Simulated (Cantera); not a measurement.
What does this Cantera script print?

```python
import numpy as np
import cantera as ct

gas_names = """
    N2O NO2 Hg
""".split()
cond_names = """
    HgO(s)
""".split()


# ... load() reads the species with a 1 bar reference pressure and builds the phases ...
species = {s.name: s for s in load("nasa_gas.yaml", gas_names) + load("nasa_condensed.yaml", cond_names)}
# Each term lists the table entries of one substance; the one whose range holds T is used.
reactions = {
    'N2O(g) + 3 HgO = 2 NO2(g) + 3 Hg(g)':
        [(-1, ['N2O']), (-3, ['HgO(s)']), (2, ['NO2']), (3, ['Hg'])],
}


def pick(names, T):
    return next(species[n] for n in names if species[n].thermo.min_temp <= T <= species[n].thermo.max_temp)


results = []
for label, terms in reactions.items():
    print(label)
    print("     T/K   dH/kJ  dS/(J/K)   dG/kJ   log10 K")
    for T in [475, 525, 575, 625, 675, 725, 775, 825, 875, 925, 975]:
        used = [(nu, pick(names, T)) for nu, names in terms]
        dH = sum(nu * s.thermo.h(T) for nu, s in used) / 1e6
        dS = sum(nu * s.thermo.s(T) for nu, s in used) / 1e3
        dG = dH - T * dS / 1e3
        logK = -dG * 1e6 / (ct.gas_constant * T * np.log(10))
        results.append((label, T, dH, dS, dG, logK, [s.name for _, s in used]))
        print(f"{T:8g} {dH:8.1f} {dS:8.1f} {dG:8.1f} {logK:8.2f}")
```

Output:

```
N2O(g) + 3 HgO = 2 NO2(g) + 3 Hg(g)
     T/K   dH/kJ  dS/(J/K)   dG/kJ   log10 K
     475    435.7    554.8    172.2   -18.94
     525    433.2    549.7    144.6   -14.39
     575    430.5    544.8    117.2   -10.65
     625    427.7    540.2     90.1    -7.53
     675    424.8    535.7     63.2    -4.89
     725    421.9    531.5     36.5    -2.63
     775    418.8    527.4     10.1    -0.68
     825    415.7    523.6    -16.2     1.03
     875    412.6    519.9    -42.3     2.52
     925    409.4    516.3    -68.2     3.85
     975    406.2    512.9    -93.9     5.03
```

Cantera with NASA thermochemical tables; ideal gases at 1 bar, condensed phases pure. Condensed species are held in their standard states even where they would react or evaporate.
